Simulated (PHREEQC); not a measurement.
Predominance of Mn at 25 °C: total Mn 2e-05 mol/kgw, S(6) 0.0029, in an inert sodium salt; pH is set by adding NaOH or an inert acid, and the ionic strength runs from 0.11 to 0.64 mol/kgw over the map. No CO2 enters from the air. The second axis is log10 of total C(4) in mol/kgw; Mn is present as Mn(2), closed to oxygen. Solids allowed: Rhodochrosite, Pyrochroite. Others were left out.  Each point names the form that holds most of the Mn.

Computed with PHREEQC (ion-association model, wateq4f.dat).

```
log total C(4) | pH from 1 to 13 in steps of 1
    -1 | 1  1  1  1  1  1  2  2  2  2  2  2  3
 -1.42 | 1  1  1  1  1  1  2  2  2  2  2  3  3
 -1.83 | 1  1  1  1  1  1  2  2  2  2  2  3  3
 -2.25 | 1  1  1  1  1  1  1  2  2  2  2  3  3
 -2.67 | 1  1  1  1  1  1  1  2  2  2  2  3  3
 -3.08 | 1  1  1  1  1  1  1  2  2  2  2  3  3
  -3.5 | 1  1  1  1  1  1  1  1  2  2  2  3  3
 -3.92 | 1  1  1  1  1  1  1  1  2  2  3  3  3
 -4.33 | 1  1  1  1  1  1  1  1  1  2  3  3  3
 -4.75 | 1  1  1  1  1  1  1  1  1  1  3  3  3
 -5.17 | 1  1  1  1  1  1  1  1  1  1  3  3  3
 -5.58 | 1  1  1  1  1  1  1  1  1  1  3  3  3
    -6 | 1  1  1  1  1  1  1  1  1  1  3  3  3
```

Key: 1 = Mn+2, 2 = Rhodochrosite (solid), 3 = Pyrochroite (solid).

Phases and species missing from the database can't appear, and slow reactions may keep a real system off this map.
